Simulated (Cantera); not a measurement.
A perfectly stirred reactor is fed with 3.90 % C2H6, 22.4 % O2, 73.7 % N2, equivalence ratio 0.61, at 3750 Torr; it is adiabatic with a 625 K inlet, and is followed from long to short residence time, starting on the burning branch (τ in s: 0.13, 0.057, 0.025, 0.011, 0.0048, 0.0021, 0.00093, 0.00041, 0.00018, 7.9e-05, 3.5e-05, 1.5e-05, 6.7e-06).

Model: GRI-Mech 3.0 (53 species, 325 reactions), integrated in Cantera.

x: mole fraction; the columns are a selection and need not sum to one.

```
τ (s)    T (K)      x C2H6    x O2        x NO         x O       x HO2        x H2
-------  -----  ----------  ------  ----------  ----------  ----------  ----------
0.13      2079     1.01e-7  0.0848     0.00108    0.000166     3.19e-6     9.67e-5
0.057     2080     2.24e-7  0.0850    0.000576    0.000178     3.29e-6    0.000105
0.025     2079     4.89e-7  0.0852    0.000308    0.000202     3.48e-6    0.000121
0.011     2076     1.03e-6  0.0853    0.000177    0.000251     3.89e-6    0.000155
0.0048    2071     2.10e-6  0.0854    0.000113    0.000348     4.77e-6    0.000221
0.0021    2061  (withheld)  0.0856  (withheld)  (withheld)  (withheld)  (withheld)
0.00093   2046     7.67e-6  0.0860     5.79e-5    0.000804     9.67e-6    0.000528
0.00041   2023     1.44e-5  0.0867     4.11e-5     0.00122     1.52e-5    0.000821
0.00018   1988     2.76e-5  0.0881     2.77e-5     0.00177     2.47e-5     0.00124
7.9e-5    1934  (withheld)  0.0908  (withheld)     0.00233  (withheld)  (withheld)
3.5e-5    1847    0.000143  0.0967     8.61e-6     0.00242     7.82e-5     0.00261
1.5e-5     625      0.0390   0.224      <1e-12      <1e-12      <1e-12      <1e-12
6.7e-6     625      0.0390   0.224      <1e-12      <1e-12      <1e-12      <1e-12
```

**Question.** Complete the blanks.

**Answer.** 
- 0.0021, x C2H6: 4.09e-6
- 0.0021, x NO: 7.96e-5
- 0.0021, x O: 0.000523
- 0.0021, x HO2: 6.52e-6
- 0.0021, x H2: 0.000338
- 7.9e-5, x C2H6: 5.70e-5
- 7.9e-5, x NO: 1.74e-5
- 7.9e-5, x HO2: 4.16e-5
- 7.9e-5, x H2: 0.00181
